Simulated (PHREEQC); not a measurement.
0.011 g of hydrous ferric oxide (600 m²/g; 0.2 weak and 0.005 strong sites per Fe, Dzombak-Morel constants, diffuse double layer) in 1 kg of water with 0.3 mol/kgw of an inert sodium salt and 6.3e-06 mol/kgw ZnCl2 and 5.8e-06 mol/kgw CdCl2, at 25 °C; the pH is set by adding NaOH or the inert anion's acid. Oxygen alone is held at its pressure in air (log pO2 = -0.68). CO2 from the air is kept out. No solid was allowed to form.

Base run: PHREEQC, ion-association model, wateq4f.dat. Each further column changes one thing. The table gives Zn sorbed (%).

| pH | base | no electrostatic term (-no_edl) | background salt from 0.3 to 0.03 mol/kgw | oxide from 0.011 to 0.055 g/kgw |
|---|---|---|---|---|
| 4 | 0.0 | 0.0 | 0.0 | 0.0 |
| 4.38 | 0.0 | 0.0 | 0.0 | 0.0 |
| 4.75 | 0.0 | 0.0 | 0.0 | ? |
| 5.5 | 0.5 | 0.8 | 0.5 | 2.5 |
| 5.88 | 1.9 | 3.2 | 2.0 | 8.9 |
| 6.25 | 4.7 | ? | 4.9 | 21.1 |
| 6.62 | 8.1 | 11.7 | 8.5 | 34.7 |
| 7.38 | 28.2 | 48.8 | 31.7 | 73.1 |
| 7.75 | 50.1 | 70.7 | 54.4 | 89.6 |
| 8.12 | 69.6 | 83.4 | 72.5 | 96.7 |
| 8.5 | 80.5 | ? | 80.8 | 98.9 |
| 9.25 | 75.4 | 70.1 | ? | ? |
| 9.62 | 65.8 | ? | 68.3 | 99.3 |
| 10 | 55.6 | 12.1 | 63.9 | 98.9 |

Complete the blanks.


- 4.75, oxide from 0.011 to 0.055 g/kgw: 0.1
- 6.25, no electrostatic term (-no_edl): 6.8
- 8.5, no electrostatic term (-no_edl): 88.4
- 9.25, background salt from 0.3 to 0.03 mol/kgw: 73.8
- 9.25, oxide from 0.011 to 0.055 g/kgw: 99.5
- 9.62, no electrostatic term (-no_edl): 39.2

 In at least one series the solution becomes supersaturated in solids that the run did not let form, among them Zn(OH)2-e.
